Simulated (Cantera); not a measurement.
# Dilute partial oxidation

An isothermal, constant-pressure homogeneous reactor starts with 0.485 % CH₂O, 0.505 % O₂, 99.0 % N₂, at 1423 K and 15.0 bar.

Detailed kinetics in Cantera: GRI-Mech 3.0 (53 species, 325 reactions). The pressure lies above the range GRI-Mech 3.0 was tuned for (to about 10 atm).

```json
[
 {"t (s)": "2.00e-6", "x CH₂O": "0.00485", "x O₂": "0.00505", "x O": "6.49e-9", "x H₂O₂": "5.41e-8", "x HO₂": "8.75e-7"},
 {"t (s)": "9.22e-6", "x CH₂O": "0.00479", "x O₂": "0.00504", "x O": "4.68e-8", "x H₂O₂": "1.00e-6", "x HO₂": "8.71e-6"},
 {"t (s)": "4.25e-5", "x CH₂O": "0.000541", "x O₂": "0.00436", "x O": "8.13e-6", "x H₂O₂": "2.31e-6", "x HO₂": "3.56e-5"},
 {"t (s)": "0.000196", "x CH₂O": "8.85e-11", "x O₂": "0.00175", "x O": "3.28e-5", "x H₂O₂": "8.02e-8", "x HO₂": "4.51e-6"},
 {"t (s)": "0.000904", "x CH₂O": "1.46e-11", "x O₂": "0.000897", "x O": "1.06e-5", "x H₂O₂": "2.98e-8", "x HO₂": "2.12e-6"},
 {"t (s)": "0.00417", "x CH₂O": "<1e-12", "x O₂": "0.000319", "x O": "1.59e-6", "x H₂O₂": "6.81e-9", "x HO₂": "4.89e-7"},
 {"t (s)": "0.0192", "x CH₂O": "<1e-12", "x O₂": "0.000206", "x O": "1.90e-7", "x H₂O₂": "1.18e-9", "x HO₂": "4.89e-8"},
 {"t (s)": "0.0885", "x CH₂O": "<1e-12", "x O₂": "0.000198", "x O": "2.40e-8", "x H₂O₂": "1.66e-10", "x HO₂": "2.38e-9"},
 {"t (s)": "0.408", "x CH₂O": "<1e-12", "x O₂": "0.000197", "x O": "5.82e-9", "x H₂O₂": "4.06e-11", "x HO₂": "3.15e-10"},
 {"t (s)": "1.88", "x CH₂O": "<1e-12", "x O₂": "0.000197", "x O": "4.92e-9", "x H₂O₂": "3.43e-11", "x HO₂": "2.53e-10"},
 {"t (s)": "8.68", "x CH₂O": "<1e-12", "x O₂": "0.000197", "x O": "4.92e-9", "x H₂O₂": "3.43e-11", "x HO₂": "2.53e-10"},
 {"t (s)": "40.0", "x CH₂O": "<1e-12", "x O₂": "0.000197", "x O": "4.92e-9", "x H₂O₂": "3.43e-11", "x HO₂": "2.53e-10"}
]
```
x: mole fraction; the columns are a selection and need not sum to one.

Equilibrium at this temperature and pressure: CH₂O <1e-12, O₂ 0.000184, O 4.75e-9, H₂O₂ 3.31e-11, HO₂ 2.40e-10 (gas phase only).
